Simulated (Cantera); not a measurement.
What does this Cantera script print?

```python
import numpy as np
import cantera as ct

gas_names = """
    NO2 N2
""".split()
cond_names = """
    Sr(a) Sr(b) Sr(L) SrO(s) SrO(L)
""".split()


# ... load() reads the species with a 1 bar reference pressure and builds the phases ...
species = {s.name: s for s in load("nasa_gas.yaml", gas_names) + load("nasa_condensed.yaml", cond_names)}
# Each term lists the table entries of one substance; the one whose range holds T is used.
reactions = {
    '2 NO2(g) + 4 Sr = 4 SrO + N2(g)':
        [(-2, ['NO2']), (-4, ['Sr(a)', 'Sr(b)', 'Sr(L)']), (4, ['SrO(s)', 'SrO(L)']), (1, ['N2'])],
}


def pick(names, T):
    return next(species[n] for n in names if species[n].thermo.min_temp <= T <= species[n].thermo.max_temp)


results = []
for label, terms in reactions.items():
    print(label)
    print("     T/K   dH/kJ  dS/(J/K)   dG/kJ   log10 K")
    for T in [300, 1473, 1523, 1573, 1623, 1673, 1723, 1773, 1823]:
        used = [(nu, pick(names, T)) for nu, names in terms]
        dH = sum(nu * s.thermo.h(T) for nu, s in used) / 1e6
        dS = sum(nu * s.thermo.s(T) for nu, s in used) / 1e3
        dG = dH - T * dS / 1e3
        logK = -dG * 1e6 / (ct.gas_constant * T * np.log(10))
        results.append((label, T, dH, dS, dG, logK, [s.name for _, s in used]))
        print(f"{T:8g} {dH:8.1f} {dS:8.1f} {dG:8.1f} {logK:8.2f}")
```

Result:

```
2 NO2(g) + 4 Sr = 4 SrO + N2(g)
     T/K   dH/kJ  dS/(J/K)   dG/kJ   log10 K
     300  -2436.5   -286.4  -2350.6   409.26
    1473  -2447.1   -282.6  -2030.9    72.02
    1523  -2446.4   -282.1  -2016.8    69.17
    1573  -2445.7   -281.6  -2002.7    66.50
    1623  -2444.9   -281.1  -1988.6    64.00
    1673  -2444.1   -280.6  -1974.6    61.65
    1723  -2443.2   -280.1  -1960.6    59.44
    1773  -2442.2   -279.6  -1946.6    57.35
    1823  -2441.2   -279.0  -1932.6    55.37
```

Cantera with NASA thermochemical tables; ideal gases at 1 bar, condensed phases pure. Condensed species are held in their standard states even where they would react or evaporate.
